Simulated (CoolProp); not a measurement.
The fluid at 296.34 K and 0.19 MPa flows at 0.069 m/s in a round tube of 6 mm bore and 1.5 µm roughness, fully developed (64/Re and Nu = 3.66 if laminar; Colebrook and Gnielinski if turbulent). The same conditions are run with several fluids, on thermodynamics alone (safety and materials aside).

Model: reference Helmholtz-energy equation of state of each fluid (R152A: Outcalt 1996; normal hydrogen: Leachman 2009; R1234ze(E): Thol 2016; R124: de Vries 1995; isobutane: Bücker 2006), in CoolProp.

Task: Rank R152A, normal hydrogen, R1234ze(E), R124, isobutane by Reynolds number, highest first.

Result: R124 (358), R1234ze(E) (311), isobutane (263), R152A (199), normal hydrogen (7.25)

```csv
fluid,Darcy friction factor,pressure drop (Pa/m),heat-transfer coefficient (W/(m² K)),mass flow (kg/h)
R152A,0.322,0.679,8.58,0.0373
normal hydrogen,8.82,0.544,113,0.00109
R1234ze(E),0.206,0.753,8.27,0.0648
R124,0.179,0.787,7.93,0.0779
isobutane,0.243,0.457,10.2,0.0332
```

Transport values come from each fluid's own correlations; those of R152A, R1234ze(E), R124 are estimates that may be off by 10 % or more.
